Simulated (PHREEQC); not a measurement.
Buffer: an equilibrium model

Consider water at 62 °C and 500 atm with 0.01 mol/kgw NaHCO3, 0.02 mol/kgw Na2HPO4 and 0.077 mol/kgw NaCl. Closed to the air; pH follows from the charge balance.

The numbers come from PHREEQC with the ion-association model, phreeqc.dat.

This is a speciation only: nothing precipitates in the calculation.

Task: Estimate the pH.

Result: pH 7.90.

Task: In which forms is P present?

Result: HPO4-2 92 %, H2PO4- 4.2 %, NaHPO4- 3.6 % of the P.

Under pressure, the constants of complexes without a molar volume in the database are unreliable. Away from 25 °C the constants follow the database's enthalpies or fits; those with neither stay at their 25 °C values.
